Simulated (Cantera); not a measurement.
Input (Python, Cantera):

```python
import numpy as np
import cantera as ct

gas = ct.Solution("gri30.yaml")
gas.TPX = 650, 46000, {'C2H4': 1, 'O2': 3.49, 'N2': 13.1}
flame = ct.FreeFlame(gas, width=0.069)
flame.set_refine_criteria(ratio=3, slope=0.08, curve=0.16)
flame.transport_model = "mixture-averaged"
flame.solve(loglevel=0, auto=True)
flame.transport_model = "multicomponent"
flame.soret_enabled = True
flame.solve(loglevel=0, refine_grid=True)
z, T = flame.grid, flame.T
thick = (T[-1] - T[0]) / np.gradient(T, z).max()
show = ['C2H4', 'O2', 'CO2', 'CH3', 'CO', 'HCN']
print(f"laminar burning velocity  {flame.velocity[0] * 100:.3f} cm/s")
print(f"burnt temperature         {T[-1]:.1f} K")
print(f"thermal thickness         {thick * 1e3:.4f} mm")
print(f"grid points               {len(z)}")
z0 = z[flame.heat_release_rate.argmax()]
print(f"{'z/mm':>9s}{'T/K':>9s}{'u/(m/s)':>9s}" + "".join(f"{s:>11s}" for s in show))
rows = []
for k in (-3, -2, -1.5, -1, -0.5, -0.25, 0, 0.25, 0.5, 1, 2, 4, 8):
    zz = z0 + k * thick
    rows.append([k * thick, np.interp(zz, z, T), np.interp(zz, z, flame.velocity),
                 *(np.interp(zz, z, flame.X[gas.species_index(s)]) for s in show)])
    print(f"{rows[-1][0] * 1e3:9.3f}{rows[-1][1]:9.1f}{rows[-1][2]:9.3f}" + "".join(f"{x:11.3e}" for x in rows[-1][3:]))
```

It prints:

```
laminar burning velocity  298.284 cm/s
burnt temperature         2402.6 K
thermal thickness         0.5194 mm
grid points               183
     z/mm      T/K  u/(m/s)       C2H4         O2        CO2        CH3         CO        HCN
   -1.558    650.0    2.983  5.684e-02  1.984e-01  3.744e-09  4.542e-09  2.530e-07  1.820e-13
   -1.039    650.1    2.985  5.682e-02  1.983e-01  1.173e-07  8.409e-08  5.460e-06  5.629e-12
   -0.779    650.9    2.990  5.678e-02  1.981e-01  1.124e-06  4.888e-07  3.915e-05  5.157e-11
   -0.519    659.3    3.034  5.654e-02  1.972e-01  1.869e-05  3.762e-06  4.125e-04  8.047e-10
   -0.260    840.4    3.910  5.004e-02  1.822e-01  1.093e-03  2.028e-04  9.761e-03  4.530e-08
   -0.130   1212.1    5.738  3.160e-02  1.476e-01  5.502e-03  7.513e-04  3.409e-02  2.898e-07
    0.000   1612.1    7.776  9.003e-03  1.042e-01  1.430e-02  8.666e-04  6.467e-02  1.103e-06
    0.130   1819.3    8.851  8.217e-04  7.524e-02  2.509e-02  2.185e-04  7.609e-02  1.678e-06
    0.260   1872.2    9.113  2.978e-05  6.210e-02  3.538e-02  1.759e-05  7.046e-02  9.915e-07
    0.519   1907.0    9.243  2.719e-08  5.295e-02  5.066e-02  8.629e-08  5.649e-02  1.558e-07
    1.039   1952.6    9.410  1.371e-12  4.767e-02  6.410e-02  3.791e-11  4.405e-02  4.945e-09
    2.078   2012.8    9.651 -3.916e-18  4.499e-02  7.041e-02  1.555e-15  3.839e-02  2.088e-11
    4.155   2092.3    9.976  2.112e-17  4.314e-02  7.401e-02  3.296e-16  3.543e-02  1.632e-12
```

Model: GRI-Mech 3.0 (53 species, 325 reactions), integrated in Cantera. GRI-Mech 3.0 was tuned for natural gas; its chemistry of ethylene as a main component is partial and can be far from experiment. Burning velocities carry a grid error of a few per cent, more on coarse grids.
